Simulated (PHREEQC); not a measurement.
Part of a PHREEQC output (ion-association model, wateq4f.dat) (species under 1e-09 mol/kgw left out):

```
Initial solution 1.

-----------------------------Solution composition------------------------------

	Elements           Molality       Moles

	F                 1.440e-02   1.440e-02
	Tma               4.400e-03   4.400e-03

----------------------------Description of solution----------------------------

                                       pH  =   2.956      Charge balance
                                       pe  =   4.000
                        Activity of water  =   1.000
                 Ionic strength (mol/kgw)  =   5.589e-03
                       Mass of water (kg)  =   1.000e+00
                 Total alkalinity (eq/kg)  =  -1.000e-02
                       Temperature (°C)  =  25.00
                  Electrical balance (eq)  =   1.775e-14
 Percent error, 100*(Cat-|An|)/(Cat+|An|)  =   0.00
                               Iterations  =   7
                                  Total H  = 1.110224e+02
                                  Total O  = 5.550622e+01

----------------------------Distribution of species----------------------------

                                               Log       Log       Log    mole V
   Species          Molality    Activity  Molality  Activity     Gamma  cm³/mol

   H+              1.189e-03   1.107e-03    -2.925    -2.956    -0.031      0.00
   H2O             5.551e+01   9.997e-01     1.744    -0.000     0.000     18.07
F             1.440e-02
   HF              8.281e-03   8.291e-03    -2.082    -2.081     0.001     (0)
   F-              5.417e-03   4.996e-03    -2.266    -2.301    -0.035     (0)
   H2F2            1.789e-04   1.792e-04    -3.747    -3.747     0.001     (0)
   HF2-            1.723e-04   1.589e-04    -3.764    -3.799    -0.035     (0)
Tma           4.400e-03
   Tma+            4.400e-03   4.062e-03    -2.357    -2.391    -0.035     (0)

------------------------------Saturation indices-------------------------------

  Phase               SI** log IAP   log K(298 K,   1 atm)

  H2(g)           -13.91    -17.06   -3.15  H2
  H2O(g)           -1.51     -0.00    1.51  H2O
  O2(g)           -55.36    -58.26   -2.89  O2

**For a gas, SI = log10(fugacity). Fugacity = pressure * phi / 1 atm.
  For ideal gases, phi = 1.
```

What share of the F does its main species hold, and what mean charge does dissolved F carry?

HF holds 58 % of the F; over all its species the charge per F is -0.39.

This is a speciation only: nothing precipitates in the calculation. (CH3)4N+ isn't in the database: it is added as a free cation with an ion size of 4 Å. Rows of some solids may be left out of the saturation table. The pe isn't typed and stays at its default of 4, so the indices of metals, sulfur and redox gases mean little.
